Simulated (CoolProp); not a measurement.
The fluid at 498.48 K and 17.3 MPa flows at 0.23 m/s in a round tube of 12.7 mm bore and 0.25 µm roughness, fully developed (64/Re and Nu = 3.66 if laminar; Colebrook and Gnielinski if turbulent). The same conditions are run with several fluids, on thermodynamics alone (safety and materials aside).

Computed with CoolProp (reference Helmholtz-energy equation of state of each fluid (methanol: de Reuck 1993; n-hexane: Thol 2019; toluene: Lemmon 2006; n-dodecane: Lemmon 2004; n-nonane: Lemmon 2006)).

Task: Rank methanol, n-hexane, toluene, n-dodecane, n-nonane by Reynolds number, highest first.

Result: methanol (19300), n-hexane (15600), toluene (13600), n-nonane (10400), n-dodecane (7280)

```
fluid       Darcy friction factor  pressure drop (Pa/m)  heat-transfer coefficient (W/(m² K))  mass flow (kg/h)
----------  ---------------------  --------------------  ------------------------------------  ----------------
methanol                   0.0262                  30.6                                  1230              58.9
n-hexane                   0.0276                  28.6                                   617              52.3
toluene                    0.0286                  41.2                                   601              72.6
n-dodecane                 0.0337                  43.8                                   481              65.5
n-nonane                   0.0306                  37.2                                   555              61.1
```

Transport values come from each fluid's own correlations.
